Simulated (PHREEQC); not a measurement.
Part of a PHREEQC output (ion-association model, phreeqc.dat) (species under 1e-09 mol/kgw left out):

```
Initial solution 1.

-----------------------------Solution composition------------------------------

	Elements           Molality       Moles

	Cl                3.229e-02   3.229e-02
	Mn(2)             2.100e-02   2.100e-02
	Na                2.900e-04   2.900e-04
	S(6)              2.100e-02   2.100e-02
	Zn                1.600e-02   1.600e-02

----------------------------Description of solution----------------------------

                                       pH  =   5.110      Charge balance
                                       pe  =   4.000
    Specific Conductance (µS/cm,  80°C)  = 11472
                        Density (g/cm³)  =   0.97669
                               Volume (L)  =   1.02937
                        Activity of water  =   0.999
                 Ionic strength (mol/kgw)  =   8.098e-02
                       Mass of water (kg)  =   1.000e+00
                 Total alkalinity (eq/kg)  =  -1.407e-15
                       Temperature (°C)  =  80.00
                  Electrical balance (eq)  =   2.042e-13
 Percent error, 100*(Cat-|An|)/(Cat+|An|)  =   0.00
                               Iterations  =   8
                                  Total H  = 1.110125e+02
                                  Total O  = 5.559024e+01

----------------------------Distribution of species----------------------------

                                               Log       Log       Log    mole V
   Species          Molality    Activity  Molality  Activity     Gamma  cm³/mol

   H+              9.494e-06   7.769e-06    -5.023    -5.110    -0.087      0.00
   OH-             4.384e-08   3.314e-08    -7.358    -7.480    -0.122     -4.16
   H2O             5.551e+01   9.987e-01     1.744    -0.001     0.000     18.54
Cl            3.229e-02
   Cl-             2.944e-02   2.238e-02    -1.531    -1.650    -0.119     17.75
   ZnCl+           2.149e-03   1.640e-03    -2.668    -2.785    -0.117     15.95
   MnCl+           5.963e-04   4.632e-04    -3.225    -3.334    -0.110      1.04
   ZnCl2           4.547e-05   4.632e-05    -4.342    -4.334     0.008     41.85
   MnCl2           4.441e-06   4.525e-06    -5.353    -5.344     0.008     48.14
   ZnCl3-          2.014e-06   1.537e-06    -5.696    -5.813    -0.117     18.55
   ZnOHCl          3.286e-07   3.348e-07    -6.483    -6.475     0.008     (0)
   ZnCl4-2         6.842e-08   2.491e-08    -7.165    -7.604    -0.439    148.91
   MnCl3-          3.590e-08   2.789e-08    -7.445    -7.555    -0.110     40.73
Mn(2)         2.100e-02
   Mn+2            1.312e-02   5.081e-03    -1.882    -2.294    -0.412    -19.06
   MnSO4           7.274e-03   7.411e-03    -2.138    -2.130     0.008      8.93
   MnCl+           5.963e-04   4.632e-04    -3.225    -3.334    -0.110      1.04
   MnCl2           4.441e-06   4.525e-06    -5.353    -5.344     0.008     48.14
   MnOH+           9.519e-07   7.394e-07    -6.021    -6.131    -0.110     (0)
   MnCl3-          3.590e-08   2.789e-08    -7.445    -7.555    -0.110     40.73
Na            2.900e-04
   Na+             2.836e-04   2.201e-04    -3.547    -3.657    -0.110      0.42
   NaSO4-          6.407e-06   5.009e-06    -5.193    -5.300    -0.107     11.76
S(6)          2.100e-02
   SO4-2           9.363e-03   3.383e-03    -2.029    -2.471    -0.442     16.59
   MnSO4           7.274e-03   7.411e-03    -2.138    -2.130     0.008      8.93
   ZnSO4           3.910e-03   3.984e-03    -2.408    -2.400     0.008     16.79
   Zn(SO4)2-2      2.162e-04   7.662e-05    -3.665    -4.116    -0.451     14.00
   HSO4-           1.357e-05   1.047e-05    -4.867    -4.980    -0.113     41.66
   NaSO4-          6.407e-06   5.009e-06    -5.193    -5.300    -0.107     11.76
Zn            1.600e-02
   Zn+2            9.655e-03   3.514e-03    -2.015    -2.454    -0.439    -27.63
   ZnSO4           3.910e-03   3.984e-03    -2.408    -2.400     0.008     16.79
   ZnCl+           2.149e-03   1.640e-03    -2.668    -2.785    -0.117     15.95
   Zn(SO4)2-2      2.162e-04   7.662e-05    -3.665    -4.116    -0.451     14.00
   ZnCl2           4.547e-05   4.632e-05    -4.342    -4.334     0.008     41.85
   ZnOH+           2.174e-05   1.677e-05    -4.663    -4.775    -0.113     (0)
   ZnCl3-          2.014e-06   1.537e-06    -5.696    -5.813    -0.117     18.55
   ZnOHCl          3.286e-07   3.348e-07    -6.483    -6.475     0.008     (0)
   ZnCl4-2         6.842e-08   2.491e-08    -7.165    -7.604    -0.439    148.91

------------------------------Saturation indices-------------------------------

  Phase               SI** log IAP   log K(353 K,   1 atm)

  H2(g)           -18.44    -21.57   -3.13  H2
  H2O(g)           -0.33     -0.00    0.33  H2O
  Halite           -6.91     -5.31    1.61  NaCl
  Hausmannite      -7.55     41.99   49.54  Mn3O4
  Manganite        -8.31     17.03   25.34  MnOOH
  O2(g)           -31.15    -34.26   -3.11  O2
  Pyrochroite      -7.28      7.92   15.20  Mn(OH)2
  Pyrolusite       -7.80     26.14   33.95  MnO2:H2O
  Zn(OH)2(e)       -3.74      7.76   11.50  Zn(OH)2

**For a gas, SI = log10(fugacity). Fugacity = pressure * phi / 1 atm.
  For ideal gases, phi = 1.
```

Task: What share of the Cl does its main species hold, and what mean charge does dissolved Cl carry?

Result: Cl- holds 91 % of the Cl; over all its species the charge per Cl is -0.83.

This is a speciation only: nothing precipitates in the calculation. Away from 25 °C the constants follow the database's enthalpies or fits; those with neither stay at their 25 °C values. Rows of some solids may be left out of the saturation table. The pe isn't typed and stays at its default of 4, so the indices of metals, sulfur and redox gases mean little. The printed conductance leaves out ions that have no diffusion coefficient in the database. Solids whose constants lack an enthalpy keep their 25 °C log K in the table.
